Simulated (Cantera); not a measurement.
Charge: 1 mol SiC, a varied amount of Si, 1.6 mol H₂, equilibrated at 1000 Pa.

Method: chemical equilibrium by Gibbs-energy minimisation in Cantera with the NASA 1993 tables (ideal gas, pure condensed phases). Candidate condensed phases: C, C₆H₆, C₇H₈, C₈H₁₈, Si, SiC; 87 gas species. Mutual solubility and eutectic melting of coexisting phases are not modelled. Equilibrium is a limit: real reactors are often held back by kinetics, nucleation or transport.

**Question.** What condenses at these points (T in °C, n(Si) in mol): (1700, 0.089); (2150, 0.031); (2150, 0.31); (2150, 0.089); (2150, 0.072); (1475, 0.048)?

**Answer.** 
```
T (°C)  n(Si) in mol  condensed phases  Si condensed (%)
------  ------------  ----------------  ----------------
1700           0.089          Si + SiC              99.4
2150           0.031           C + SiC              86.0
2150            0.31               SiC              72.3
2150           0.089               SiC              85.6
2150           0.072               SiC              86.4
1475           0.048          Si + SiC             100.0
```
